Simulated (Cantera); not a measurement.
A Cantera script and its output.

```python
import numpy as np
import cantera as ct

gas = ct.Solution("gri30.yaml")
gas.TPX = 350, 15000, {'CH4': 1, 'O2': 1.43, 'N2': 5.37}
flame = ct.FreeFlame(gas, width=0.15)
flame.set_refine_criteria(ratio=3, slope=0.08, curve=0.16)
flame.transport_model = "mixture-averaged"
flame.solve(loglevel=0, auto=True)
z, T = flame.grid, flame.T
thick = (T[-1] - T[0]) / np.gradient(T, z).max()
show = ['CH4', 'O2', 'OH', 'HCO', 'H2O2', 'CH2CO']
print(f"laminar burning velocity  {flame.velocity[0] * 100:.3f} cm/s")
print(f"burnt temperature         {T[-1]:.1f} K")
print(f"thermal thickness         {thick * 1e3:.4f} mm")
print(f"grid points               {len(z)}")
z0 = z[flame.heat_release_rate.argmax()]
print(f"{'z/mm':>9s}{'T/K':>9s}{'u/(m/s)':>9s}" + "".join(f"{s:>11s}" for s in show))
rows = []
for k in (-3, -2, -1.5, -1, -0.5, -0.25, 0, 0.25, 0.5, 1, 2, 4, 8):
    zz = z0 + k * thick
    rows.append([k * thick, np.interp(zz, z, T), np.interp(zz, z, flame.velocity),
                 *(np.interp(zz, z, flame.X[gas.species_index(s)]) for s in show)])
    print(f"{rows[-1][0] * 1e3:9.3f}{rows[-1][1]:9.1f}{rows[-1][2]:9.3f}" + "".join(f"{x:11.3e}" for x in rows[-1][3:]))
```

Result:

```
laminar burning velocity  42.080 cm/s
burnt temperature         1978.7 K
thermal thickness         2.9868 mm
grid points               148
     z/mm      T/K  u/(m/s)        CH4         O2         OH        HCO       H2O2      CH2CO
   -8.960    350.2    0.422  1.279e-01  1.829e-01  4.471e-12  2.255e-18  6.649e-09  1.880e-10
   -5.974    352.3    0.426  1.271e-01  1.819e-01  5.219e-10  1.738e-15  9.328e-08  5.120e-09
   -4.480    364.3    0.444  1.254e-01  1.802e-01  1.754e-08  5.042e-13  6.221e-07  7.153e-08
   -2.987    478.4    0.592  1.162e-01  1.714e-01  1.106e-06  6.721e-10  4.025e-06  2.549e-06
   -1.493    991.6    1.260  7.650e-02  1.266e-01  1.646e-05  6.200e-07  4.810e-06  6.408e-05
   -0.747   1389.8    1.793  4.111e-02  8.168e-02  1.561e-04  1.282e-05  2.891e-06  1.805e-04
    0.000   1721.7    2.247  1.145e-02  3.616e-02  7.872e-04  3.678e-05  6.601e-07  1.587e-04
    0.747   1875.6    2.455  1.594e-03  1.150e-02  1.730e-03  1.859e-05  9.885e-08  3.280e-05
    1.493   1918.7    2.508  1.775e-04  3.348e-03  2.202e-03  3.724e-06  1.790e-08  4.409e-06
    2.987   1934.3    2.521  3.481e-06  5.389e-04  2.307e-03  1.518e-07  1.011e-08  2.471e-07
    5.974   1940.8    2.525  2.204e-08  2.877e-04  2.202e-03  3.206e-08  8.869e-09  3.894e-09
   11.947   1948.1    2.533  3.841e-11  2.405e-04  2.045e-03  2.848e-08  7.737e-09  7.257e-12
   23.894   1958.7    2.545  3.408e-14  1.812e-04  1.800e-03  2.479e-08  6.164e-09  3.771e-15
```

Cantera simulation using GRI-Mech 3.0 (53 species, 325 reactions); the numbers are that mechanism's predictions, not measurements. Burning velocities carry a grid error of a few per cent, more on coarse grids.
